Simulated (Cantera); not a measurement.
A closed system holds: 1 mol CCl4, 0.49 mol HCl, 0.11 mol H2, at 2198 K and 1.10 mbar.

These are equilibrium values from Cantera (NASA tables, ideal gas, pure condensed phases), not measurements of a reactor. Candidate condensed phases: C, C6H6, C7H8, C8H18; 91 gas species. Kinetics and transport are ignored.

Base state: Cl 0.843, HCl 0.153, H 0.00372, H2 0.000491, Cl2 0.000361 (mole fractions); condensed: C(graphite).

Q: What changes in the equilibrium state with this change: HCl from 0.49 to 0.06 mol?

A: 
```
species             before     after
----------------  --------  --------
Cl                   0.843     0.931
HCl                  0.153    0.0672
H                  0.00372   0.00148
H2                0.000491   7.80e-5
Cl2               0.000361  0.000441
C(graphite), mol     1.000     1.000
```

Q: What changes in the equilibrium state with this change: CCl4 replaced by CHF3?

A: 
```tsv
species	before	after
HF	0	0.531
F	0	0.235
Cl	0.843	0.152
CF2	0	0.0757
HCl	0.153	0.000403
CF	0	0.00264
CF4	0	0.00259
CF3	0	0.000617
ClF	0	3.18e-5
C(graphite), mol	1.000	0.738
```
Gases not in the tables: C2F6 and larger saturated fluorocarbons.
